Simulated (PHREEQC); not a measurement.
1.8 g of hydrous ferric oxide (600 m²/g; 0.2 weak and 0.005 strong sites per Fe, Dzombak-Morel constants, diffuse double layer) in 1 kg of water with 0.001 mol/kgw of an inert sodium salt and 4.1e-06 mol Na2HAsO4 and 1.7e-05 mol NaAsO2, at 25 °C; the pH is set by adding NaOH or the inert anion's acid. The system is closed to oxygen. CO2 from the air is kept out. Precipitation was switched off in this run.

Base run: PHREEQC, ion-association model, wateq4f.dat. Each further column changes one thing. The table gives As sorbed (%).

```
pH     base  no electrostatic term (-no_edl)  background salt from 0.001 to 0.0001 mol/kgw  oxide from 1.8 to 9 g/kgw
-----  ----  -------------------------------  --------------------------------------------  -------------------------
4      99.3                              0.0                                          99.4                       99.8
4.67   99.4                              0.0                                          99.5                       99.9
5.33   99.5                                ?                                          99.5                       99.9
6      99.5                                ?                                          99.5                       99.9
6.67   99.5                             97.9                                          99.5                       99.9
7.33   99.5                                ?                                          99.5                       99.9
8.67   99.3                                ?                                          99.3                       99.9
9.33   97.9                             96.4                                          97.9                       99.6
10     84.7                                ?                                          82.7                          ?
10.67  22.1                              0.0                                             ?                       76.8
11.33   0.0                              0.0                                           0.0                       22.4
12      0.0                              0.0                                           0.0                        0.0
```

**Question.** Fill in the missing entries.

**Answer.** 
- 5.33, no electrostatic term (-no_edl): 66.0
- 6, no electrostatic term (-no_edl): 91.9
- 7.33, no electrostatic term (-no_edl): 99.2
- 8.67, no electrostatic term (-no_edl): 99.1
- 10, no electrostatic term (-no_edl): 60.6
- 10, oxide from 1.8 to 9 g/kgw: 96.9
- 10.67, background salt from 0.001 to 0.0001 mol/kgw: 15.7
